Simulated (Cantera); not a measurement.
A Cantera script and what it prints.

```python
import numpy as np
import cantera as ct

gas_names = """
    O2 H2O
""".split()
cond_names = """
    Cu(L) Cu2O(L)
""".split()


# ... load() reads the species with a 1 bar reference pressure and builds the phases ...
species = {s.name: s for s in load("nasa_gas.yaml", gas_names) + load("nasa_condensed.yaml", cond_names)}
T = 1825
g = {n: (s.thermo.h(T) - T * s.thermo.s(T)) / (ct.gas_constant * T * np.log(10)) for n, s in species.items()}
valid = cond_names  # the entries whose range holds T


def stable(la, lb):
    # potentials (over RT ln 10) of the two non-metals from log10 p(O2) and log10 p(H2O) in bar
    mu = {}
    mu["O"] = (g["O2"] + la) / 2
    mu["H"] = (g["H2O"] + lb - 1 * mu["O"]) / 2
    cost = {}
    for n in valid:
        c = species[n].composition
        cost[n] = (g[n] - sum(c.get(e, 0) * m for e, m in mu.items())) / c["Cu"]
    return min(cost, key=cost.get)


results = []
for lb in [0, -0.7, -1.4, -2.1, -2.9, -3.6, -4.3, -5, -5.7, -6.4, -7.1, -7.9, -8.6, -9.3, -10]:
    row = [stable(la, lb) for la in [-7, -6.7, -6.4, -6.1, -5.8, -5.5, -5.2, -4.9, -4.6, -4.3, -4, -3.7, -3.3, -3, -2.7, -2.4, -2.1, -1.8, -1.5, -1.2, -0.9, -0.6, -0.3, 0]]
    results.append(row)
    print(f"{lb:6.1f}  " + " ".join(f"{valid.index(n):x}" for n in row))
print("key: " + ", ".join(f"{i:x} {n}" for i, n in enumerate(valid)))
```

Result:

```
   0.0  0 0 0 0 0 0 0 0 0 0 0 0 0 0 0 1 1 1 1 1 1 1 1 1
  -0.7  0 0 0 0 0 0 0 0 0 0 0 0 0 0 0 1 1 1 1 1 1 1 1 1
  -1.4  0 0 0 0 0 0 0 0 0 0 0 0 0 0 0 1 1 1 1 1 1 1 1 1
  -2.1  0 0 0 0 0 0 0 0 0 0 0 0 0 0 0 1 1 1 1 1 1 1 1 1
  -2.9  0 0 0 0 0 0 0 0 0 0 0 0 0 0 0 1 1 1 1 1 1 1 1 1
  -3.6  0 0 0 0 0 0 0 0 0 0 0 0 0 0 0 1 1 1 1 1 1 1 1 1
  -4.3  0 0 0 0 0 0 0 0 0 0 0 0 0 0 0 1 1 1 1 1 1 1 1 1
  -5.0  0 0 0 0 0 0 0 0 0 0 0 0 0 0 0 1 1 1 1 1 1 1 1 1
  -5.7  0 0 0 0 0 0 0 0 0 0 0 0 0 0 0 1 1 1 1 1 1 1 1 1
  -6.4  0 0 0 0 0 0 0 0 0 0 0 0 0 0 0 1 1 1 1 1 1 1 1 1
  -7.1  0 0 0 0 0 0 0 0 0 0 0 0 0 0 0 1 1 1 1 1 1 1 1 1
  -7.9  0 0 0 0 0 0 0 0 0 0 0 0 0 0 0 1 1 1 1 1 1 1 1 1
  -8.6  0 0 0 0 0 0 0 0 0 0 0 0 0 0 0 1 1 1 1 1 1 1 1 1
  -9.3  0 0 0 0 0 0 0 0 0 0 0 0 0 0 0 1 1 1 1 1 1 1 1 1
 -10.0  0 0 0 0 0 0 0 0 0 0 0 0 0 0 0 1 1 1 1 1 1 1 1 1
key: 0 Cu(L), 1 Cu2O(L)
```

Standard-state values (1 bar) from the NASA 1993 polynomials, evaluated with Cantera.
